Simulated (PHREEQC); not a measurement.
PHREEQC input (ion-association model, phreeqc.dat):

```
SOLUTION 1
  temp 90
  units mmol/kgw
  pH 7 charge
  S(6) 4.7
  Cu(2) 4.7
END
```

Output (species under 1e-08 mol/kgw left out):

```
Initial solution 1.

-----------------------------Solution composition------------------------------

	Elements           Molality       Moles

	Cu(2)             4.700e-03   4.700e-03
	S(6)              4.700e-03   4.700e-03

----------------------------Description of solution----------------------------

                                       pH  =   4.424      Charge balance
                                       pe  =   4.000
    Specific Conductance (µS/cm,  90°C)  = 2223
                        Density (g/cm³)  =   0.96605
                               Volume (L)  =   1.03592
                        Activity of water  =   1.000
                 Ionic strength (mol/kgw)  =   1.380e-02
                       Mass of water (kg)  =   1.000e+00
                 Total alkalinity (eq/kg)  =  -1.737e-16
                       Temperature (°C)  =  90.00
                  Electrical balance (eq)  =  -2.559e-16
 Percent error, 100*(Cat-|An|)/(Cat+|An|)  =  -0.00
                               Iterations  =   7
                                  Total H  = 1.110126e+02
                                  Total O  = 5.552511e+01

----------------------------Distribution of species----------------------------

                                               Log       Log       Log    mole V
   Species          Molality    Activity  Molality  Activity     Gamma  cm³/mol

   H+              4.234e-05   3.768e-05    -4.373    -4.424    -0.051      0.00
   OH-             1.200e-08   1.045e-08    -7.921    -7.981    -0.060     -5.04
   H2O             5.551e+01   9.999e-01     1.744    -0.000     0.000     18.66
Cu(2)         4.700e-03
   Cu+2            3.396e-03   2.038e-03    -2.469    -2.691    -0.222    -28.46
   CuSO4           1.215e-03   1.219e-03    -2.915    -2.914     0.001     17.28
   Cu2(OH)2+2      4.411e-05   2.559e-05    -4.355    -4.592    -0.236     (0)
   CuOH+           6.198e-07   5.408e-07    -6.208    -6.267    -0.059     (0)
   Cu(OH)2         2.988e-08   2.998e-08    -7.525    -7.523     0.001     (0)
S(6)          4.700e-03
   SO4-2           3.439e-03   2.026e-03    -2.464    -2.693    -0.230     14.62
   CuSO4           1.215e-03   1.219e-03    -2.915    -2.914     0.001     17.28
   HSO4-           4.657e-05   4.065e-05    -4.332    -4.391    -0.059     41.20

------------------------------Saturation indices-------------------------------

  Phase               SI** log IAP   log K(363 K,   1 atm)

  H2(g)           -17.11    -20.23   -3.12  H2
  H2O(g)           -0.16     -0.00    0.16  H2O
  O2(g)           -31.59    -34.70   -3.11  O2

**For a gas, SI = log10(fugacity). Fugacity = pressure * phi / 1 atm.
  For ideal gases, phi = 1.
```

Precipitation was switched off in this run. Constants without temperature data keep their 25 °C values here. Rows of some solids may be left out of the saturation table. The pe isn't typed and stays at its default of 4, so the indices of metals, sulfur and redox gases mean little. Solids whose constants lack an enthalpy keep their 25 °C log K in the table.
